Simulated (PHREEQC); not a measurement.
## Leach liquor: an equilibrium model

Make-up at 20 °C: 0.01 mol H2SO4, 0.0025 mol CuSO4, 0.00031 mol Na2SO4 and 0.0087 mol Sr(NO3)2 per kg of water. Closed to the air; pH follows from the charge balance.

Equilibrium calculation in PHREEQC: ion-association model, phreeqc.dat.

No solid was allowed to form.

Task: What pH, specific conductance, ionic strength does the model give?

Result: pH 1.87; specific conductance 6820 µS/cm; ionic strength 0.0494 mol/kgw.

Task: In which forms is Cu present?

Result: Cu+2 78 %, CuSO4 22 % of the Cu.

The solution is supersaturated, for example in Celestite, so a real one may precipitate; this is no full list.
